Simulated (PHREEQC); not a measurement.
PHREEQC input (ion-association model, wateq4f.dat):

```
SOLUTION 1
  temp 25
  units mmol/kgw
  pH 7 charge
  S(6) 4.1
  K 1
  Cl 0.31
  Li 0.31
END
```

Output (species under 1e-08 mol/kgw left out):

```
Initial solution 1.

-----------------------------Solution composition------------------------------

	Elements           Molality       Moles

	Cl                3.100e-04   3.100e-04
	K                 1.000e-03   1.000e-03
	Li                3.100e-04   3.100e-04
	S(6)              4.100e-03   4.100e-03

----------------------------Description of solution----------------------------

                                       pH  =   2.258      Charge balance
                                       pe  =   4.000
                        Activity of water  =   1.000
                 Ionic strength (mol/kgw)  =   1.027e-02
                       Mass of water (kg)  =   1.000e+00
                 Total alkalinity (eq/kg)  =  -7.200e-03
                       Temperature (°C)  =  25.00
                  Electrical balance (eq)  =   2.289e-12
 Percent error, 100*(Cat-|An|)/(Cat+|An|)  =   0.00
                               Iterations  =   9
                                  Total H  = 1.110196e+02
                                  Total O  = 5.552262e+01

----------------------------Distribution of species----------------------------

                                               Log       Log       Log    mole V
   Species          Molality    Activity  Molality  Activity     Gamma  cm³/mol

   H+              6.044e-03   5.515e-03    -2.219    -2.258    -0.040      0.00
   H2O             5.551e+01   9.998e-01     1.744    -0.000     0.000     18.07
Cl            3.100e-04
   Cl-             3.100e-04   2.788e-04    -3.509    -3.555    -0.046     (0)
K             1.000e-03
   K+              9.866e-04   8.872e-04    -3.006    -3.052    -0.046     (0)
   KSO4-           1.341e-05   1.212e-05    -4.873    -4.916    -0.044     (0)
Li            3.100e-04
   Li+             3.074e-04   2.784e-04    -3.512    -3.555    -0.043     (0)
   LiSO4-          2.617e-06   2.363e-06    -5.582    -5.627    -0.044     (0)
S(6)          4.100e-03
   SO4-2           2.928e-03   1.945e-03    -2.534    -2.711    -0.178     (0)
   HSO4-           1.156e-03   1.043e-03    -2.937    -2.982    -0.045     (0)
   KSO4-           1.341e-05   1.212e-05    -4.873    -4.916    -0.044     (0)
   LiSO4-          2.617e-06   2.363e-06    -5.582    -5.627    -0.044     (0)

------------------------------Saturation indices-------------------------------

  Phase               SI** log IAP   log K(298 K,   1 atm)

  H2(g)           -12.52    -15.67   -3.15  H2
  H2O(g)           -1.51     -0.00    1.51  H2O
  O2(g)           -58.15    -61.05   -2.89  O2

**For a gas, SI = log10(fugacity). Fugacity = pressure * phi / 1 atm.
  For ideal gases, phi = 1.
```

Precipitation was switched off in this run. Rows of some solids may be left out of the saturation table. The pe isn't typed and stays at its default of 4, so the indices of metals, sulfur and redox gases mean little.
